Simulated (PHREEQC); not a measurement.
PHREEQC input (ion-association model, wateq4f.dat):

```
SOLUTION 1
  temp 25
  units mg/L
  pH 2.98
  pe 11.5
  Na 7.68 charge
  K 0.0024
  Ca 636
  Mg 372
  Cl 771
  S(6) 2310 as SO4
  Al 13.2
END
```

Output (species under 1e-12 mol/kgw left out):

```
Initial solution 1.

-----------------------------Solution composition------------------------------

	Elements           Molality       Moles

	Al                4.912e-04   4.912e-04
	Ca                1.593e-02   1.593e-02
	Cl                2.184e-02   2.184e-02
	K                 6.163e-08   6.163e-08
	Mg                1.536e-02   1.536e-02
	Na                4.098e-03   4.098e-03  Charge balance
	S(6)              2.415e-02   2.415e-02

----------------------------Description of solution----------------------------

                                       pH  =   2.980
                                       pe  =  11.500
                        Activity of water  =   0.999
                 Ionic strength (mol/kgw)  =   8.353e-02
                       Mass of water (kg)  =   1.000e+00
                 Total alkalinity (eq/kg)  =  -1.960e-03
                       Temperature (°C)  =  25.00
                  Electrical balance (eq)  =   2.283e-15
 Percent error, 100*(Cat-|An|)/(Cat+|An|)  =   0.00
                               Iterations  =  12
                                  Total H  = 1.110144e+02
                                  Total O  = 5.560280e+01

----------------------------Distribution of species----------------------------

                                               Log       Log       Log    mole V
   Species          Molality    Activity  Molality  Activity     Gamma  cm³/mol

   H+              1.257e-03   1.047e-03    -2.901    -2.980    -0.079      0.00
   OH-             1.232e-11   9.548e-12   -10.909   -11.020    -0.111     (0)
   H2O             5.551e+01   9.988e-01     1.744    -0.001     0.000     18.07
Al            4.912e-04
   AlSO4+          3.471e-04   2.736e-04    -3.460    -3.563    -0.103     (0)
   Al+3            8.707e-05   1.677e-05    -4.060    -4.776    -0.715     (0)
   Al(SO4)2-       5.664e-05   4.465e-05    -4.247    -4.350    -0.103     (0)
   AlOH+2          3.898e-07   1.589e-07    -6.409    -6.799    -0.390     (0)
   AlHSO4+2        6.475e-08   2.541e-08    -7.189    -7.595    -0.406     (0)
   Al(OH)2+        1.486e-09   1.188e-09    -8.828    -8.925    -0.097     (0)
Ca            1.593e-02
   Ca+2            1.123e-02   4.618e-03    -1.950    -2.336    -0.386     (0)
   CaSO4           4.664e-03   4.755e-03    -2.331    -2.323     0.008     (0)
   CaHSO4+         3.685e-05   2.917e-05    -4.434    -4.535    -0.102     (0)
Cl            2.184e-02
   Cl-             2.184e-02   1.697e-02    -1.661    -1.770    -0.109     (0)
K             6.163e-08
   K+              5.953e-08   4.628e-08    -7.225    -7.335    -0.109     (0)
   KSO4-           2.100e-09   1.678e-09    -8.678    -8.775    -0.097     (0)
Mg            1.536e-02
   Mg+2            1.021e-02   4.347e-03    -1.991    -2.362    -0.371     (0)
   MgSO4           5.158e-03   5.259e-03    -2.287    -2.279     0.008     (0)
   MgOH+           1.857e-11   1.505e-11   -10.731   -10.822    -0.091     (0)
Na            4.098e-03
   Na+             3.996e-03   3.170e-03    -2.398    -2.499    -0.101     (0)
   NaSO4-          1.026e-04   8.197e-05    -3.989    -4.086    -0.097     (0)
S(6)          2.415e-02
   SO4-2           1.306e-02   5.160e-03    -1.884    -2.287    -0.403     (0)
   MgSO4           5.158e-03   5.259e-03    -2.287    -2.279     0.008     (0)
   CaSO4           4.664e-03   4.755e-03    -2.331    -2.323     0.008     (0)
   HSO4-           6.664e-04   5.253e-04    -3.176    -3.280    -0.103     (0)
   AlSO4+          3.471e-04   2.736e-04    -3.460    -3.563    -0.103     (0)
   NaSO4-          1.026e-04   8.197e-05    -3.989    -4.086    -0.097     (0)
   Al(SO4)2-       5.664e-05   4.465e-05    -4.247    -4.350    -0.103     (0)
   CaHSO4+         3.685e-05   2.917e-05    -4.434    -4.535    -0.102     (0)
   AlHSO4+2        6.475e-08   2.541e-08    -7.189    -7.595    -0.406     (0)
   KSO4-           2.100e-09   1.678e-09    -8.678    -8.775    -0.097     (0)

------------------------------Saturation indices-------------------------------

  Phase               SI** log IAP   log K(298 K,   1 atm)

  Al(OH)3(a)       -6.64      4.16   10.80  Al(OH)3
  AlumK           -11.52    -16.69   -5.17  KAl(SO4)2:12H2O
  Alunite          -6.96     -8.36   -1.40  KAl3(SO4)2(OH)6
  Basaluminite    -14.29      8.41   22.70  Al4(OH)10SO4
  Boehmite         -4.42      4.16    8.58  AlOOH
  Brucite         -13.24      3.60   16.84  Mg(OH)2
  Diaspore         -2.72      4.16    6.88  AlOOH
  Epsomite         -2.51     -4.65   -2.14  MgSO4:7H2O
  Gibbsite         -3.95      4.16    8.11  Al(OH)3
  Gypsum           -0.04     -4.62   -4.58  CaSO4:2H2O
  H2(g)           -28.96    -32.11   -3.15  H2
  H2O(g)           -1.51     -0.00    1.51  H2O
  Halite           -5.85     -4.27    1.58  NaCl
  Jurbanite        -0.85     -4.08   -3.23  AlOHSO4
  Mirabilite       -6.18     -7.29   -1.11  Na2SO4:10H2O
  O2(g)           -25.27    -28.16   -2.89  O2
  Portlandite     -19.18      3.62   22.80  Ca(OH)2
  Thenardite       -7.11     -7.29   -0.18  Na2SO4

**For a gas, SI = log10(fugacity). Fugacity = pressure * phi / 1 atm.
  For ideal gases, phi = 1.
```

Precipitation was switched off in this run. Species that the database lacks are ignored. Rows of some solids may be left out of the saturation table.
